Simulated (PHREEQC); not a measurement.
PHREEQC input (ion-association model, wateq4f.dat):

```
SOLUTION 1
  temp 20
  units mol/kgw
  pH 7 charge
  Cl 0.15
  N(5) 0.00234
  Na 0.0018
  C(4) 0.0019
  Li 0.0038
  Al 0.00018
END
```

Output (species under 1e-08 mol/kgw left out):

```
Initial solution 1.

-----------------------------Solution composition------------------------------

	Elements           Molality       Moles

	Al                1.800e-04   1.800e-04
	C(4)              1.900e-03   1.900e-03
	Cl                1.500e-01   1.500e-01
	Li                3.800e-03   3.800e-03
	N(5)              2.340e-03   2.340e-03
	Na                1.800e-03   1.800e-03

----------------------------Description of solution----------------------------

                                       pH  =   0.927      Charge balance
                                       pe  =   4.000
                        Activity of water  =   0.995
                 Ionic strength (mol/kgw)  =   1.529e-01
                       Mass of water (kg)  =   1.000e+00
                 Total alkalinity (eq/kg)  =  -1.462e-01
                       Total CO2 (mol/kg)  =   1.900e-03
                       Temperature (°C)  =  20.00
                  Electrical balance (eq)  =   8.030e-13
 Percent error, 100*(Cat-|An|)/(Cat+|An|)  =   0.00
                               Iterations  =  14
                                  Total H  = 1.111586e+02
                                  Total O  = 5.551704e+01

----------------------------Distribution of species----------------------------

                                               Log       Log       Log    mole V
   Species          Molality    Activity  Molality  Activity     Gamma  cm³/mol

   H+              1.462e-01   1.183e-01    -0.835    -0.927    -0.092      0.00
   H2O             5.551e+01   9.948e-01     1.744    -0.002     0.000     18.05
Al            1.800e-04
   Al+3            1.800e-04   2.683e-05    -3.745    -4.571    -0.827     (0)
C(4)          1.900e-03
   CO2             1.900e-03   1.968e-03    -2.721    -2.706     0.015     (0)
Cl            1.500e-01
   Cl-             1.500e-01   1.101e-01    -0.824    -0.958    -0.134     (0)
Li            3.800e-03
   Li+             3.800e-03   2.938e-03    -2.420    -2.532    -0.112     (0)
N(5)          2.340e-03
   NO3-            2.340e-03   1.684e-03    -2.631    -2.774    -0.143     (0)
Na            1.800e-03
   Na+             1.800e-03   1.368e-03    -2.745    -2.864    -0.119     (0)

------------------------------Saturation indices-------------------------------

  Phase               SI** log IAP   log K(293 K,   1 atm)

  Al(OH)3(a)      -12.93     -1.80   11.13  Al(OH)3
  Boehmite        -10.73     -1.80    8.94  AlOOH
  CO2(g)           -1.30     -2.71   -1.41  CO2
  Diaspore         -8.98     -1.80    7.19  AlOOH
  Gibbsite        -10.19     -1.80    8.40  Al(OH)3
  H2(g)            -9.85    -12.98   -3.13  H2
  H2O(g)           -1.64     -0.00    1.64  H2O
  Halite           -5.39     -3.82    1.57  NaCl
  Nahcolite       -10.43    -11.03   -0.59  NaHCO3
  Natron          -21.85    -23.36   -1.51  Na2CO3:10H2O
  O2(g)           -65.21    -68.06   -2.85  O2
  Thermonatrite   -23.50    -23.34    0.16  Na2CO3:H2O
  Trona           -33.80    -34.37   -0.57  NaHCO3:Na2CO3:2H2O

**For a gas, SI = log10(fugacity). Fugacity = pressure * phi / 1 atm.
  For ideal gases, phi = 1.
```

Precipitation was switched off in this run. Rows of some solids may be left out of the saturation table. The pe isn't typed and stays at its default of 4, so the indices of metals, sulfur and redox gases mean little.
